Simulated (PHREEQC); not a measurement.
Consider water at 25 °C with 0.009 mol/kgw NH3, 0.01 mol/kgw CO2 and 0.39 mol/kgw K3PO4. Closed to the air; pH follows from the charge balance.

The numbers come from PHREEQC with the ion-association model, phreeqc.dat.

Each row changes one thing in this solution. No solid was allowed to form.

| case | pH | ionic strength (mol/kgw) | PO4-3 (mol/kgw) | HPO4-2 (mol/kgw) | H2PO4- (mol/kgw) |
|---|---|---|---|---|---|
| as made | 11.98 | 2.26 | 0.352 | 0.0299 | 1.06e-7 |
| CO2 left out | 12.15 | 2.28 | 0.363 | 0.0209 | 5.03e-8 |
| NH3 left out | 11.98 | 2.26 | 0.352 | 0.0299 | 1.06e-7 |
| CO2 from 0.01 to 0.009 mol/kgw | 12.00 | 2.26 | 0.353 | 0.0288 | 9.84e-8 |
| K3PO4 replaced by Na2HPO4 at the same molality | 8.53 | 1.02 | 0.000767 | 0.307 | 0.00377 |
| 0.052 mol/kgw KHF2 added | 11.62 | 2.21 | 0.310 | 0.0620 | 5.12e-7 |
| temperature from 25 to 55 °C | 11.45 | 2.21 | 0.331 | 0.0477 | 4.61e-7 |

The ionic strength passes 0.7 mol/kgw, the rough limit of the ion-association models, in every such run. At this temperature some constants are extrapolated from 25 °C, and those without enthalpy data are left unchanged.
